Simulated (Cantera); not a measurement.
What does this Cantera script print?

```python
import numpy as np
import cantera as ct

gas_names = """
    C CCL CCL2 CCL3 CCL4 CH CHCL CHCL3 CH2 CH2CL2 CH3 CH3CL CH4 C2 C2CL2 C2CL4 C2CL6 C2H C2HCL
    C2H2,acetylene C2H2,vinylidene C2H3,vinyl C2H4 C2H5 C2H6 C3 C3H3,propargyl C3H4,allene C3H4,propyne
    C3H4,cyclo- C3H5,allyl C3H6,propylene C3H6,cyclo- C3H7,n-propyl C3H7,i-propyl C3H8 C4 C4H2
    C4H4,1,3-cyclo- C4H6,butadiene C4H6,2-butyne C4H6,cyclo- C4H8,1-butene C4H8,cis2-buten
    C4H8,tr2-butene C4H8,isobutene C4H8,cyclo- C4H9,n-butyl C4H9,i-butyl C4H9,s-butyl C4H9,t-butyl
    C4H10,isobutane C4H10,n-butane C5 C5H6,1,3cyclo- C5H8,cyclo- C5H10,1-pentene C5H10,cyclo-
    C5H11,pentyl C5H11,t-pentyl C5H12,n-pentane C5H12,i-pentane CH3C(CH3)2CH3 C6H2 C6H5,phenyl C6H6
    C6H10,cyclo- C6H12,1-hexene C6H12,cyclo- C6H13,n-hexyl C7H7,benzyl C7H8 C7H14,1-heptene
    C7H15,n-heptyl C7H16,n-heptane C8H8,styrene C8H10,ethylbenz C8H16,1-octene C8H17,n-octyl
    C8H18,isooctane C8H18,n-octane C9H19,n-nonyl C10H8,naphthale C10H21,n-decyl C12H9,o-bipheny
    C12H10,bipheny CL CL2 H HCL H2 Si SiC SiC2 SiC4H12 SiCL SiCL2 SiCL3 SiCL4 SiH SiHCL3 SiH2 SiH2CL2
    SiH3 SiH3CL SiH4 Si2 Si2C Si3
""".split()
cond_names = """
    C(gr) C6H6(L) C7H8(L) C8H18(L),n-octa Si(cr) Si(L) SiC(b)
""".split()


def load(file, names, dense=False):
    # The tables refer to 1 bar. Condensed volumes are neglected.
    table = {s.name: s for s in ct.Species.list_from_file(file)}
    out = []
    for n in names:
        d = dict(table[n].input_data)
        d["thermo"] = dict(d["thermo"], **{"reference-pressure": 1e5})
        if dense:
            d["equation-of-state"] = {"model": "constant-volume", "density": "1e6 g/cm^3"}
        out.append(ct.Species.from_dict(d))
    return out


gas = ct.Solution(thermo="ideal-gas", species=load("nasa_gas.yaml", gas_names))
cond = {s.name: ct.Solution(thermo="fixed-stoichiometry", species=[s], name=s.name)
        for s in load("nasa_condensed.yaml", cond_names, dense=True)}
atoms = {
    '(CH3)2SiCl2': {'C': 2, 'H': 6, 'Si': 1, 'CL': 2},
    'C3H8': {'C': 3, 'H': 8},
    'H2': {'H': 2},
}
top_T = {'C(gr)': 4500, 'SiC(b)': 3050}  # K; cautious upper limits of use, not melting points


def equilibrate(T, P, feed):
    n = {}
    for name, mol in feed.items():
        for a, k in atoms[name].items():
            n[a] = n.get(a, 0.0) + k * mol
    gas.TPX = T, P, n
    mass = sum(n.values()) * gas.mean_molecular_weight
    gas.equilibrate("TP")
    valid = [c for c in cond.values() if c.min_temp <= T <= top_T.get(c.name, c.max_temp)]
    mix = ct.Mixture([(gas, mass / gas.mean_molecular_weight)] + [(c, 0.0) for c in valid])
    mix.T, mix.P = T, P
    mix.equilibrate("TP", solver="vcs", rtol=1e-11, max_steps=5000)
    return mix


results = []
feed = {'(CH3)2SiCl2': 1, 'C3H8': 0.02, 'H2': 1900}  # mol
P = 12000  # Pa
for T in [1373, 1423, 1473, 1523, 1573, 1623, 1673, 1723, 1773, 1823, 1873, 1923, 1973]:
    mix = equilibrate(T, P, feed)
    results.append((T, P, feed, dict(zip(mix.species_names, mix.species_moles))))

top = {s: max(r[3][s] / sum(r[3][g] for g in gas_names) for r in results) for s in gas_names}
cols = sorted((s for s in top if top[s] > 0.0001), key=lambda s: -top[s])[:7]
seen = [c for c in cond_names if any(r[3].get(c, 0) > 1e-12 for r in results)]
print("log10 of partial pressures in bar; condensed amounts in mol")
print(f"{'T/K':>10s}" + "".join(f"{s[:9]:>10s}" for s in cols + seen))
for T, P, feed, n in results:
    ng = sum(n[g] for g in gas_names)
    print(f"{T:10.4g}" + "".join(f"{np.log10(max(n[s] / ng * P / 1e5, 1e-99)):10.3f}" for s in cols)
          + "".join(f"{n.get(c, 0):10.4g}" for c in seen))
```

Result:

```
log10 of partial pressures in bar; condensed amounts in mol
       T/K        H2         H       HCL       CH4 C2H2,acet     C(gr)    SiC(b)
      1373    -0.922    -5.938    -3.899    -4.178    -6.757         0         1
      1423    -0.921    -5.638    -3.899    -4.262    -6.386    0.1785         1
      1473    -0.921    -5.359    -3.899    -4.375    -6.108     0.365    0.9999
      1523    -0.921    -5.097    -3.899    -4.481    -5.849    0.4887    0.9999
      1573    -0.921    -4.852    -3.899    -4.579    -5.607    0.5614    0.9998
      1623    -0.921    -4.621    -3.900    -4.672    -5.379    0.5872    0.9997
      1673    -0.922    -4.404    -3.900    -4.759    -5.166    0.5639    0.9995
      1723    -0.922    -4.200    -3.900    -4.841    -4.965    0.4837    0.9989
      1773    -0.922    -4.007    -3.900    -4.918    -4.776    0.3331    0.9978
      1823    -0.922    -3.824    -3.900    -4.991    -4.597   0.09282    0.9953
      1873    -0.922    -3.651    -3.901    -5.110    -4.528         0     0.989
      1923    -0.923    -3.487    -3.901    -5.244    -4.507         0    0.9732
      1973    -0.923    -3.331    -3.902    -5.370    -4.482         0    0.9362
```

These are equilibrium values from Cantera (NASA tables, ideal gas, pure condensed phases), not measurements of a reactor. The feed counts by its element totals alone.
